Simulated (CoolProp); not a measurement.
Properties of CF3OCH3 (HFE-143m) at several states.

Model: reference Helmholtz-energy equation of state, Akasaka 2012, in CoolProp.

```tsv
T (°C)	p (kPa)	phase	density (kg/m³)	speed of sound (m/s)	Joule-Thomson coefficient (K/MPa)
33.55	5410	liquid	1092	517.3	-0.07610
15.95	427	gas	20.35	146.3	30.25
73.75	2680	liquid	904.4	294.7	0.7468
-11.85	2280	liquid	1211	674.1	-0.2476
61.85	1120	gas	50.49	145.1	18.98
-24.75	2950	liquid	1247	731.1	-0.2872
```
